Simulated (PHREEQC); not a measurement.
Part of a PHREEQC output (ion-association model, phreeqc.dat) (species under 1e-09 mol/kgw left out):

```
Initial solution 1.

-----------------------------Solution composition------------------------------

	Elements           Molality       Moles

	K                 1.710e-02   1.710e-02
	Na                2.750e-01   2.750e-01
	P                 5.700e-03   5.700e-03
	Si                2.400e-05   2.400e-05

----------------------------Description of solution----------------------------

                                       pH  =  13.265      Charge balance
                                       pe  =   4.000
    Specific Conductance (µS/cm,  25°C)  = 52898
                        Density (g/cm³)  =   1.01029
                               Volume (L)  =   1.00190
                        Activity of water  =   0.990
                 Ionic strength (mol/kgw)  =   3.090e-01
                       Mass of water (kg)  =   1.000e+00
                 Total alkalinity (eq/kg)  =   2.864e-01
                       Temperature (°C)  =  25.00
                  Electrical balance (eq)  =  -7.866e-13
 Percent error, 100*(Cat-|An|)/(Cat+|An|)  =  -0.00
                               Iterations  =  12
                                  Total H  = 1.112876e+02
                                  Total O  = 5.580417e+01

----------------------------Distribution of species----------------------------

                                               Log       Log       Log    mole V
   Species          Molality    Activity  Molality  Activity     Gamma  cm³/mol

   OH-             2.751e-01   1.847e-01    -0.561    -0.734    -0.173     -3.28
   H2O             5.551e+01   9.903e-01     1.744    -0.004     0.000     18.07
K             1.710e-02
   K+              1.710e-02   1.161e-02    -1.767    -1.935    -0.168      9.43
   KHPO4-          7.103e-07   5.113e-07    -6.149    -6.291    -0.143     38.96
Na            2.750e-01
   Na+             2.750e-01   2.005e-01    -0.561    -0.698    -0.137     -0.80
   NaHPO4-         1.227e-05   8.836e-06    -4.911    -5.054    -0.143     55.60
P             5.700e-03
   PO4-3           5.599e-03   1.877e-04    -2.252    -3.726    -1.475    -19.09
   HPO4-2          8.848e-05   2.260e-05    -4.053    -4.646    -0.593      8.69
   NaHPO4-         1.227e-05   8.836e-06    -4.911    -5.054    -0.143     55.60
   KHPO4-          7.103e-07   5.113e-07    -6.149    -6.291    -0.143     38.96
Si            2.400e-05
   H2SiO4-2        1.829e-05   4.910e-06    -4.738    -5.309    -0.571     (0)
   H3SiO4-         5.713e-06   3.917e-06    -5.243    -5.407    -0.164     28.47
   H4SiO4          1.343e-09   1.442e-09    -8.872    -8.841     0.031     52.08

------------------------------Saturation indices-------------------------------

  Phase               SI** log IAP   log K(298 K,   1 atm)

  Chalcedony       -5.28     -8.83   -3.55  SiO2
  H2(g)           -34.58    -37.68   -3.10  H2
  H2O(g)           -1.51     -0.00    1.50  H2O
  O2(g)           -14.13    -17.03   -2.89  O2
  Quartz           -4.85     -8.83   -3.98  SiO2
  SiO2(a)          -6.12     -8.83   -2.71  SiO2

**For a gas, SI = log10(fugacity). Fugacity = pressure * phi / 1 atm.
  For ideal gases, phi = 1.
```

### Question
What share of the P does its main species hold, and what mean charge does dissolved P carry?

### Answer
PO4-3 holds 98 % of the P; over all its species the charge per P is -2.98.

This is a speciation only: nothing precipitates in the calculation. Rows of some solids may be left out of the saturation table. The pe isn't typed and stays at its default of 4, so the indices of metals, sulfur and redox gases mean little.
